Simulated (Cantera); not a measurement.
Input (Python, Cantera) and output of one run.

```python
import numpy as np
import cantera as ct

gas_names = [...]  # 136 gases of nasa_gas.yaml made of C, H, N, O
cond_names = """
    C(gr) C6H6(L) C7H8(L) C8H18(L),n-octa H2O(s) H2O(L)
""".split()


# ... load() reads the species with a 1 bar reference pressure and builds the phases ...
atoms = {
    'C2H5OH': {'C': 2, 'H': 6, 'O': 1},
    'H2O': {'H': 2, 'O': 1},
    'N2': {'N': 2},
}
top_T = {'C(gr)': 4500}  # K; cautious upper limits of use, not melting points


# ... equilibrate(T, P, feed) seeds the gas with the atoms and calls Mixture.equilibrate('TP', solver="vcs", rtol=1e-11, max_steps=5000) ...
results = []
feed = {'C2H5OH': 1, 'H2O': 4, 'N2': 2.6}  # mol
T = 723  # K
P = 14  # Pa
mix = equilibrate(T, P, feed)
results.append((T, P, feed, dict(zip(mix.species_names, mix.species_moles))))
print(gas.report(threshold=1e-05))
for i in range(1, mix.n_phases):
    print(f"{mix.phase(i).name:16s} {mix.phase_moles(i):12.5e} mol")
```

Result:

```
       temperature   723 K
          pressure   14 Pa
           density   3.834e-05 kg/m^3
  mean mol. weight   16.463 kg/kmol
   phase of matter   gas

                          1 kg             1 kmol
                     ---------------   ---------------
          enthalpy       -4.4283e+06         -7.29e+07  J
   internal energy       -4.7934e+06       -7.8912e+07  J
           entropy             16968        2.7934e+05  J/K
    Gibbs function       -1.6696e+07       -2.7486e+08  J
 heat capacity c_p              2033             33468  J/K
 heat capacity c_v            1527.9             25153  J/K

                      mass frac. Y      mole frac. X     chem. pot. / RT
                     ---------------   ---------------   ---------------
                CO          0.089281          0.052474            -55.04
               CO2           0.32063           0.11994           -103.66
                H2          0.056915           0.46477           -26.404
               H2O           0.15176           0.13868           -75.026
                N2           0.38141           0.22414           -34.469
     [ +131 minor]        9.4443e-07        9.6004e-07

C(gr)             0.00000e+00 mol
```

Cantera equilibrium calculation (NASA polynomials, part measured and part estimated; ideal gas, pure solids and liquids).
